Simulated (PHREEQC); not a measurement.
Make-up at 25 °C: 0.13 mol LiCl, 0.00062 mol NaHCO3 and 0.0046 mol KBr per kg of water. Closed to the air; pH follows from the charge balance.

The numbers come from PHREEQC with the ion-association model, phreeqc.dat.

Problem. Give the saturation index SI = log(IAP/K) of Sylvite (KCl), Halite (NaCl), before anything precipitates. Which could form?

Solution. Sylvite -4.38; Halite -5.91. All of them are undersaturated. (pH 8.06.)
